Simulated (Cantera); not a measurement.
What does this Cantera script print?

```python
import numpy as np
import cantera as ct

gas = ct.Solution("gri30.yaml")
gas.TPX = 1173, 800000, {'C2H4': 0.0027, 'O2': 0.0055, 'N2': 1}
reactor = ct.IdealGasConstPressureReactor(gas, energy="off", clone=False)
net = ct.ReactorNet([reactor])
net.rtol, net.atol = 1e-08, 1e-18
show = ['C2H4', 'O2', 'HCN', 'N2O', 'H', 'CO2']
times = np.geomspace(0.0001, 3, 14)

steps = ct.SolutionArray(gas, extra=["t"])
rows = []
print(f"{'t/s':>10s}{'T/K':>9s}{'P/Pa':>11s}" + "".join(f"{s:>11s}" for s in show))
for t in times:
    while net.time < t:
        t_next = net.step()
        steps.append(gas.state, t=t_next)
    rows.append([np.interp(t, steps.t, y) for y in (steps.T, steps.P, *steps(*show).X.T)])
    print(f"{t:10.3e}{rows[-1][0]:9.1f}{rows[-1][1]:11.4g}" + "".join(f"{x:11.3e}" for x in rows[-1][2:]))
rate = np.gradient(steps.T, steps.t)
print("integrator steps:", len(steps.t))
if steps.T.max() > steps.T[0] + 200:
    print(f"time of steepest temperature rise: {steps.t[rate.argmax()]:.4e} s")
gas.TPX = 1173, 800000, {'C2H4': 0.0027, 'O2': 0.0055, 'N2': 1}
gas.equilibrate("TP")
print(f"equilibrium (TP): T = {gas.T:.1f} K  " + "  ".join(f"{s} {gas[s].X[0]:.3e}" for s in show))
```

Result:

```
       t/s      T/K       P/Pa       C2H4         O2        HCN        N2O          H        CO2
 1.000e-04   1173.0      8e+05  2.678e-03  5.455e-03  5.267e-23  3.255e-16  3.515e-13  4.510e-17
 2.210e-04   1173.0      8e+05  2.678e-03  5.455e-03  1.810e-22  8.520e-16  5.882e-13  3.314e-16
 4.884e-04   1173.0      8e+05  2.678e-03  5.455e-03  8.118e-22  2.922e-15  1.625e-12  2.831e-15
 1.079e-03   1173.0      8e+05  2.678e-03  5.455e-03  8.471e-21  2.424e-14  1.346e-11  4.504e-14
 2.385e-03   1173.0      8e+05  2.678e-03  5.455e-03  1.111e-18  2.635e-12  1.936e-09  8.604e-12
 5.272e-03   1173.0      8e+05  6.640e-04  2.461e-03  2.783e-09  1.536e-08  1.823e-06  2.308e-04
 1.165e-02   1173.0      8e+05  2.333e-04  1.351e-03  3.713e-09  2.808e-08  1.057e-06  4.927e-04
 2.575e-02   1173.0      8e+05  7.880e-05  7.416e-04  4.227e-09  4.107e-08  6.561e-07  7.402e-04
 5.691e-02   1173.0      8e+05  2.675e-05  3.775e-04  4.441e-09  5.193e-08  3.869e-07  9.618e-04
 1.258e-01   1173.0      8e+05  1.165e-05  1.752e-04  4.472e-09  5.451e-08  2.033e-07  1.134e-03
 2.779e-01   1173.0      8e+05  6.967e-06  7.716e-05  4.453e-09  4.623e-08  9.647e-08  1.251e-03
 6.142e-01   1173.0      8e+05  4.809e-06  3.336e-05  4.437e-09  3.034e-08  4.458e-08  1.327e-03
 1.357e+00   1173.0      8e+05  3.449e-06  1.423e-05  4.429e-09  1.298e-08  2.060e-08  1.382e-03
 3.000e+00   1173.0      8e+05  2.564e-06  5.965e-06  4.425e-09  2.397e-09  9.594e-09  1.426e-03
integrator steps: 1963
equilibrium (TP): T = 1173.0 K  C2H4 2.097e-17  O2 9.577e-18  HCN 2.608e-09  N2O 2.722e-16  H 2.061e-09  CO2 2.610e-03
```

Model: GRI-Mech 3.0 (53 species, 325 reactions), integrated in Cantera. GRI-Mech 3.0 was tuned for natural gas; its chemistry of ethylene as a main component is partial and can be far from experiment.
